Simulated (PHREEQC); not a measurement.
Part of a PHREEQC output (ion-association model, phreeqc.dat) (species under 1e-09 mol/kgw left out):

```
Initial solution 1.

-----------------------------Solution composition------------------------------

	Elements           Molality       Moles

	Na                1.810e-01   1.810e-01
	P                 3.100e-02   3.100e-02

----------------------------Description of solution----------------------------

                                       pH  =  11.706      Charge balance
                                       pe  =   4.000
    Specific Conductance (µS/cm,  65°C)  = 48325
                        Density (g/cm³)  =   0.98978
                               Volume (L)  =   1.01915
                        Activity of water  =   0.995
                 Ionic strength (mol/kgw)  =   2.586e-01
                       Mass of water (kg)  =   1.000e+00
                 Total alkalinity (eq/kg)  =   1.500e-01
                       Temperature (°C)  =  65.00
                  Electrical balance (eq)  =   7.661e-15
 Percent error, 100*(Cat-|An|)/(Cat+|An|)  =   0.00
                               Iterations  =  11
                                  Total H  = 1.111147e+02
                                  Total O  = 5.572535e+01

----------------------------Distribution of species----------------------------

                                               Log       Log       Log    mole V
   Species          Molality    Activity  Molality  Activity     Gamma  cm³/mol

   OH-             9.513e-02   6.347e-02    -1.022    -1.197    -0.176     -3.14
   H2O             5.551e+01   9.948e-01     1.744    -0.002     0.000     18.37
Na            1.810e-01
   Na+             1.804e-01   1.294e-01    -0.744    -0.888    -0.144      0.38
   NaHPO4-         5.738e-04   4.099e-04    -3.241    -3.387    -0.146     61.44
P             3.100e-02
   PO4-3           2.387e-02   7.522e-04    -1.622    -3.124    -1.502    -22.73
   HPO4-2          6.555e-03   1.624e-03    -2.183    -2.789    -0.606      6.88
   NaHPO4-         5.738e-04   4.099e-04    -3.241    -3.387    -0.146     61.44
   H2PO4-          5.920e-08   4.229e-08    -7.228    -7.374    -0.146     33.10

------------------------------Saturation indices-------------------------------

  Phase               SI** log IAP   log K(338 K,   1 atm)

  H2(g)           -31.58    -34.71   -3.14  H2
  H2O(g)           -0.61     -0.00    0.61  H2O
  O2(g)            -8.50    -11.58   -3.08  O2

**For a gas, SI = log10(fugacity). Fugacity = pressure * phi / 1 atm.
  For ideal gases, phi = 1.
```

What share of the P does its main species hold, and what mean charge does dissolved P carry?

PO4-3 holds 77 % of the P; over all its species the charge per P is -2.75.

This is a speciation only: nothing precipitates in the calculation. Species that the database lacks are ignored. Away from 25 °C the constants follow the database's enthalpies or fits; those with neither stay at their 25 °C values. Rows of some solids may be left out of the saturation table. The pe isn't typed and stays at its default of 4, so the indices of metals, sulfur and redox gases mean little. Solids whose constants lack an enthalpy keep their 25 °C log K in the table.
